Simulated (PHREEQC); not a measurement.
## Geothermal or formation water: an equilibrium model

A made-up water analysis in mmol/kgw, 55 °C, pH 6.47, pe -0.4:

```json
[
 {"constituent": "Na", "mmol/kgw": "316"},
 {"constituent": "K", "mmol/kgw": "82.3"},
 {"constituent": "Ca", "mmol/kgw": "17.6"},
 {"constituent": "Mg", "mmol/kgw": "28.1"},
 {"constituent": "Cl", "mmol/kgw": "334"},
 {"constituent": "S(6)", "mmol/kgw": "75.6"},
 {"constituent": "Alkalinity (meq/kgw)", "mmol/kgw": "0.297"},
 {"constituent": "Mn(2)", "mmol/kgw": "1.43"},
 {"constituent": "Zn", "mmol/kgw": "0.113"},
 {"constituent": "Li", "mmol/kgw": "0.356"},
 {"constituent": "Ba", "mmol/kgw": "0.02"}
]
```

Valence states are taken as typed.

Model: ion-association model, phreeqc.dat, run in PHREEQC.

This is a speciation only: nothing precipitates in the calculation.

Problem. What ionic strength, activity of water does the model give?

Solution. ionic strength 0.502 mol/kgw; activity of water 0.986.

Problem. In which forms is K present?

Solution. K+ 93 %, KSO4- 7.1 % of the K.

Examples of supersaturated solids here: Barite. Others may be too. Species that the database lacks are ignored. Away from 25 °C the constants follow the database's enthalpies or fits; those with neither stay at their 25 °C values.
